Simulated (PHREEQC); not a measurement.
PHREEQC input (ion-association model, phreeqc.dat):

```
SOLUTION 1
  temp 25
  units mol/kgw
  pH 7 charge
  Al 8.4e-05
  Na 8.4e-05
  C(4) 0.00077
  K 0.00154
END
```

Output (species under 1e-10 mol/kgw left out):

```
Initial solution 1.

-----------------------------Solution composition------------------------------

	Elements           Molality       Moles

	Al                8.400e-05   8.400e-05
	C(4)              7.700e-04   7.700e-04
	K                 1.540e-03   1.540e-03
	Na                8.400e-05   8.400e-05

----------------------------Description of solution----------------------------

                                       pH  =  10.453      Charge balance
                                       pe  =   4.000
    Specific Conductance (µS/cm,  25°C)  = 246
                        Density (g/cm³)  =   0.99715
                               Volume (L)  =   1.00298
                        Activity of water  =   1.000
                 Ionic strength (mol/kgw)  =   2.090e-03
                       Mass of water (kg)  =   1.000e+00
                 Total alkalinity (eq/kg)  =   1.876e-03
                       Total CO2 (mol/kg)  =   7.700e-04
                       Temperature (°C)  =  25.00
                  Electrical balance (eq)  =  -5.004e-14
 Percent error, 100*(Cat-|An|)/(Cat+|An|)  =  -0.00
                               Iterations  =   9
                                  Total H  = 1.110134e+02
                                  Total O  = 5.550917e+01

----------------------------Distribution of species----------------------------

                                               Log       Log       Log    mole V
   Species          Molality    Activity  Molality  Activity     Gamma  cm³/mol

   OH-             3.023e-04   2.873e-04    -3.519    -3.542    -0.022     -4.09
   H2O             5.551e+01   1.000e+00     1.744    -0.000     0.000     18.07
Al            8.400e-05
   Al(OH)4-        8.400e-05   7.988e-05    -4.076    -4.098    -0.022     (0)
   Al(OH)3         1.492e-09   1.493e-09    -8.826    -8.826     0.000     (0)
C(4)          7.700e-04
   CO3-2           4.671e-04   3.829e-04    -3.331    -3.417    -0.086     -5.22
   HCO3-           3.023e-04   2.876e-04    -3.520    -3.541    -0.022     24.70
   NaCO3-          5.949e-07   5.655e-07    -6.226    -6.248    -0.022     -1.01
   CO2             2.277e-08   2.278e-08    -7.643    -7.642     0.000     34.43
   NaHCO3          1.282e-08   1.283e-08    -7.892    -7.892     0.000      1.80
K             1.540e-03
   K+              1.540e-03   1.464e-03    -2.812    -2.835    -0.022      9.02
Na            8.400e-05
   Na+             8.339e-05   7.931e-05    -4.079    -4.101    -0.022     -1.46
   NaCO3-          5.949e-07   5.655e-07    -6.226    -6.248    -0.022     -1.01
   NaHCO3          1.282e-08   1.283e-08    -7.892    -7.892     0.000      1.80

------------------------------Saturation indices-------------------------------

  Phase               SI** log IAP   log K(298 K,   1 atm)

  Al(OH)3(a)       -2.69      8.11   10.80  Al(OH)3
  CO2(g)           -6.17     -7.64   -1.47  CO2
  Gibbsite          0.00      8.11    8.11  Al(OH)3
  H2(g)           -28.96    -32.06   -3.10  H2
  H2O(g)           -1.50     -0.00    1.50  H2O
  O2(g)           -25.38    -28.27   -2.89  O2

**For a gas, SI = log10(fugacity). Fugacity = pressure * phi / 1 atm.
  For ideal gases, phi = 1.
```

Precipitation was switched off in this run. Rows of some solids may be left out of the saturation table. The pe isn't typed and stays at its default of 4, so the indices of metals, sulfur and redox gases mean little. The printed conductance leaves out ions that have no diffusion coefficient in the database.
